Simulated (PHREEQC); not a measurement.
HCl is added in steps, without added water, to 1 kg of water holding 6.4 mmol/kgw BaCl2, 0.56 mmol/kgw Na2SO4 and 7.6 mmol/kgw MgSO4, at 90 °C. Oxygen alone is held at its pressure in air (log pO2 = -0.68). No CO2 enters from the air. Solids allowed: Barite, Brucite, Halite, Mirabilite, Epsomite. Others were left out.

Base run: PHREEQC, ion-association model, wateq4f.dat. Each further column changes one thing. The table gives pH.

| HCl added (mol) | base | 0.0065 mol/kgw HBr added | MgSO4 replaced by MgCl2 at the same molality | MgSO4 from 0.0076 to 0.00076 mol/kgw | no solid may form |
|---|---|---|---|---|---|
| 0 | 5.89 | 2.30 | 5.85 | 6.12 | 6.06 |
| 0.001083 | 3.09 | 2.23 | 3.04 | 3.02 | 3.29 |
| 0.002708 | 2.69 | 2.14 | 2.64 | 2.63 | 2.87 |
| 0.003792 | 2.54 | 2.09 | 2.50 | 2.48 | 2.71 |
| 0.005417 | 2.38 | 2.03 | 2.34 | 2.33 | 2.54 |
| 0.0065 | 2.30 | 1.99 | 2.26 | 2.25 | 2.45 |
| 0.007583 | 2.23 | 1.95 | 2.20 | 2.18 | 2.38 |
| 0.009208 | 2.14 | 1.91 | 2.11 | 2.10 | 2.28 |
| 0.01029 | 2.09 | 1.88 | 2.07 | 2.05 | 2.23 |
| 0.01192 | 2.03 | 1.84 | 2.00 | 1.99 | 2.15 |
| 0.013 | 1.99 | 1.81 | 1.97 | 1.95 | 2.11 |

At this temperature some constants are extrapolated from 25 °C, and those without enthalpy data are left unchanged. In at least one series the solution becomes supersaturated in solids that the run did not let form, among them Barite.
